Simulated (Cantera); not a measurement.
A closed system holds: 1 mol CHF3, 3.5 mol H2, equilibrated at 3298.15 K and 0.000810 bar.

Cantera equilibrium calculation (NASA polynomials, part measured and part estimated; ideal gas, pure solids and liquids). Candidate condensed phases: C, C6H6, C7H8, C8H18; 95 gas species. The numbers say what is thermodynamically allowed, not how fast it happens.

Base state: H 0.648, F 0.194, HF 0.0762, C 0.0669, C2 0.00487, C3 0.00367, CF 0.00319, H2 0.00257 (mole fractions); condensed: gas only.

### Question
What changes in the equilibrium state with this change: H2 from 3.5 to 0.31 mol?

### Answer
```
species   before     after
-------  -------  --------
F          0.194     0.516
H          0.648     0.250
C         0.0669     0.111
C3       0.00367    0.0168
CF       0.00319    0.0141
C2       0.00487    0.0134
HF        0.0762    0.0780
C5       1.01e-6   1.27e-5
CF2      3.93e-6   4.60e-5
C4       2.20e-6   1.67e-5
H2       0.00257  0.000382
CH       2.78e-5   1.78e-5
```

### Question
What changes in the equilibrium state with this change: H2 from 3.5 to 1.6 mol?

### Answer
```json
[
 {"species": "H", "before": "0.648", "after": "0.482"},
 {"species": "F", "before": "0.194", "after": "0.313"},
 {"species": "HF", "before": "0.0762", "after": "0.0914"},
 {"species": "C", "before": "0.0669", "after": "0.0880"},
 {"species": "CF2", "before": "3.93e-6", "after": "1.35e-5"},
 {"species": "C3", "before": "0.00367", "after": "0.00837"},
 {"species": "CF", "before": "0.00319", "after": "0.00677"},
 {"species": "H2", "before": "0.00257", "after": "0.00142"},
 {"species": "C2", "before": "0.00487", "after": "0.00844"}
]
```
